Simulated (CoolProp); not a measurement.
A single-stage vapour-compression cycle with the fluid: evaporating at 262.15 K (dew point), condensing at 317.15 K (bubble point), superheat 8 K, subcooling 5 K, compressor efficiency 0.8, no pressure losses. The same conditions are run with several fluids, on thermodynamics alone (safety and materials aside).

Computed with CoolProp (reference Helmholtz-energy equation of state of each fluid (R236EA: Rui 2013; R245fa: Akasaka 2015; chlorine: Thol 2021; 1-butene: Lemmon 2005; R1224YDZ: Akasaka 2023; trans-2-butene: Lemmon 2005)).

```tsv
fluid	cooling COP	pressure ratio	discharge temperature (K)	refrigerating effect (kJ/kg)	volumetric capacity (kJ/m³)
R236EA	3.02	8.01	322.9	___	389
R245fa	3.14	9.07	331.3	152	290
chlorine	3.08	___	428.4	228	1900
1-butene	3.17	6.06	338.1	295	641
R1224YDZ	3.13	8.33	330.6	131	293
trans-2-butene	3.20	6.52	___	314	506
```

What belongs in the gaps?


- R236EA, refrigerating effect (kJ/kg): 118
- chlorine, pressure ratio: 4.98
- trans-2-butene, discharge temperature (K): 338.6
